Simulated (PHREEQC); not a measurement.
PHREEQC input (ion-association model, wateq4f.dat):

```
SOLUTION 1
  temp 25
  units mol/kgw
  pH 7 charge
  F 0.251
  N(-3) 0.101
  Si 0.0135
END
```

Output:

```
Initial solution 1.

-----------------------------Solution composition------------------------------

	Elements           Molality       Moles

	F                 2.510e-01   2.510e-01
	N(-3)             1.010e-01   1.010e-01
	Si                1.350e-02   1.350e-02

----------------------------Description of solution----------------------------

                                       pH  =   3.039      Charge balance
                                       pe  =   4.000
                        Activity of water  =   0.996
                 Ionic strength (mol/kgw)  =   1.156e-01
                       Mass of water (kg)  =   1.000e+00
                 Total alkalinity (eq/kg)  =  -1.500e-01
                       Temperature (°C)  =  25.00
                  Electrical balance (eq)  =   1.750e-13
 Percent error, 100*(Cat-|An|)/(Cat+|An|)  =   0.00
                               Iterations  =  11
                                  Total H  = 1.115124e+02
                                  Total O  = 5.550622e+01

----------------------------Distribution of species----------------------------

                                               Log       Log       Log    mole V
   Species          Molality    Activity  Molality  Activity     Gamma  cm³/mol

   H+              1.115e-03   9.134e-04    -2.953    -3.039    -0.086      0.00
   OH-             1.454e-11   1.091e-11   -10.837   -10.962    -0.125     (0)
   H2O             5.551e+01   9.956e-01     1.744    -0.002     0.000     18.07
F             2.510e-01
   HF              6.068e-02   6.232e-02    -1.217    -1.205     0.012     (0)
   F-              6.062e-02   4.549e-02    -1.217    -1.342    -0.125     (0)
   HF2-            1.449e-02   1.088e-02    -1.839    -1.963    -0.125     (0)
   SiF6-2          1.350e-02   4.844e-03    -1.870    -2.315    -0.445     (0)
   H2F2            9.855e-03   1.012e-02    -2.006    -1.995     0.012     (0)
H(0)          1.150e-17
   H2              5.751e-18   5.907e-18   -17.240   -17.229     0.012     (0)
N(-3)         1.010e-01
   NH4+            1.010e-01   7.809e-02    -0.996    -1.107    -0.112     (0)
   NH3             4.872e-08   4.872e-08    -7.312    -7.312     0.000     (0)
O(0)          0.000e+00
   O2              0.000e+00   0.000e+00   -57.938   -57.927     0.012     (0)
Si            1.350e-02
   SiF6-2          1.350e-02   4.844e-03    -1.870    -2.315    -0.445     (0)
   H4SiO4          4.962e-13   5.096e-13   -12.304   -12.293     0.012     (0)
   H3SiO4-         1.084e-19   8.226e-20   -18.965   -19.085    -0.120     (0)
   H2SiO4-2        1.659e-29   6.126e-30   -28.780   -29.213    -0.433     (0)

------------------------------Saturation indices-------------------------------

  Phase               SI** log IAP   log K(298 K,   1 atm)

  Chalcedony       -8.74    -12.29   -3.55  SiO2
  Cristobalite     -8.70    -12.29   -3.59  SiO2
  H2(g)           -14.08    -17.23   -3.15  H2
  H2O(g)           -1.51     -0.00    1.51  H2O
  NH3(g)           -9.08     -7.31    1.77  NH3
  O2(g)           -55.03    -57.93   -2.89  O2
  Quartz           -8.31    -12.29   -3.98  SiO2
  Silicagel        -9.27    -12.29   -3.02  SiO2
  SiO2(a)          -9.58    -12.29   -2.71  SiO2

**For a gas, SI = log10(fugacity). Fugacity = pressure * phi / 1 atm.
  For ideal gases, phi = 1.
```

Precipitation was switched off in this run. wateq4f.dat counts part of the HF as a dimer, H2F2, which phreeqc.dat doesn't know; its constant is uncertain. SiF6-2 is the database's only silicon fluoride. Rows of some solids may be left out of the saturation table. The pe isn't typed and stays at its default of 4, so the indices of metals, sulfur and redox gases mean little.
